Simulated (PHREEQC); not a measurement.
Synthetic water in mg/kgw, 25 °C, pH 6.03, pe -0.7:

```csv
constituent,mg/kgw
Na,2
K,0.0772
Ca,0.606
Mg,1.31
Cl,0.912
S(6) as SO4,6.38
Alkalinity as HCO3,3.87
Sr,0.0871
F,0.00244
Zn,0.0026
Mn(2),0.364
Br,0.211
B,0.00214
```

Valence states are taken as typed.

Model: ion-association model, wateq4f.dat, run in PHREEQC.

```tsv
quantity	before	after
MgSO4 (mol/kgw)	6.84e-7	8.75e-6
CaSO4 (mol/kgw)	1.64e-7	2.10e-6
MnSO4 (mol/kgw)	6.37e-8	8.13e-7
MgHCO3+ (mol/kgw)	3.66e-8	5.18e-7
SI of Rhodochrosite (MnCO3)	-2.59	-1.45
SI of Celestite (SrSO4)	-3.64	-2.53
```

**Question.** What was changed between the two runs?
A) all concentrations times 4 at the same typed pH
B) temperature from 25 to 10 °C at the same typed pH
C) pH from 6.03 to 6.53 at the same alkalinity
D) pH from 6.03 to 5.5 at the same alkalinity
E) F from 0.00244 to 0.00488 mg/kgw

**Answer.** A, all concentrations times 4 at the same typed pH

This is a speciation only: nothing precipitates in the calculation. Real BF4- forms and hydrolyses slowly; the run takes it at equilibrium.
